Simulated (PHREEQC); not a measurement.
Metal-bearing waste water: speciation

Make-up at 85 °C: 2.2 mmol/kgw ZnSO4, 23 mmol/kgw CuCl2, 0.041 mmol/kgw HCl and 0.099 mmol/kgw NaCl. Closed to the air; pH follows from the charge balance.

Equilibrium calculation in PHREEQC: ion-association model, wateq4f.dat.

Give the saturation index SI = log(IAP/K) of Atacamite (Cu2(OH)3Cl), Zincite(c) (ZnO), before anything precipitates. Which could form?

Atacamite +0.96; Zincite(c) -3.69. Supersaturated: Atacamite. (pH 3.98.)

Constants without temperature data keep their 25 °C values here.
